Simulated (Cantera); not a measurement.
A closed system holds: 1 mol SiO₂, a varied amount of H₂, held at 1.10 bar.

Cantera equilibrium calculation (NASA polynomials, part measured and part estimated; ideal gas, pure solids and liquids). Candidate condensed phases: H₂O, Si, SiO₂; 18 gas species. The tables hold silica as quartz up to 1696 K and as liquid above; real silica turns to tridymite and cristobalite and melts near 1996 K. The numbers say what is thermodynamically allowed, not how fast it happens.

Task: What condenses at these points (T in °C, n(H₂) in mol): (1450, 290); (1650, 39); (1550, 130); (1750, 130); (1300, 58)?

Result: 
| T (°C) | n(H₂) in mol | condensed phases | Si condensed (%) |
|---|---|---|---|
| 1450 | 290 | SiO₂ | 81.3 |
| 1650 | 39 | SiO₂ | 83.1 |
| 1550 | 130 | SiO₂ | 77.1 |
| 1750 | 130 | gas only | 0.0 |
| 1300 | 58 | SiO₂ | 99.4 |
